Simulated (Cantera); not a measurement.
Predominance diagram of Mg at 1102 °C against the partial pressures of O2 and Cl2 (log10, bar). Cantera with NASA thermochemical tables; ideal gases at 1 bar, condensed phases pure. Candidates: Mg(l), MgCl2(l), MgO(s). Only these pure phases compete in this equilibrium. Not in the tables: oxide halides.

Q: Which phase is stable at these pairs, and which metal-bearing vapour leads over it? (-31, -33); (-2.4, -17.5); (-2.4, -5.2); (-16.7, -8.3); (-7.2, -14.5); (-28.6, -17.5); (-16.7, -26.8)

A: 
```tsv
log p(O2)	log p(Cl2)	phase	chief vapour	log p (bar)
-31	-33	MgO(s)	Mg	-1.5
-2.4	-17.5	MgO(s)	MgO	-15.5
-2.4	-5.2	MgO(s)	MgCl2	-5.4
-16.7	-8.3	MgO(s)	MgCl2	-1.3
-7.2	-14.5	MgO(s)	MgCl2	-12.3
-28.6	-17.5	MgO(s)	Mg	-2.7
-16.7	-26.8	MgO(s)	Mg	-8.7
```
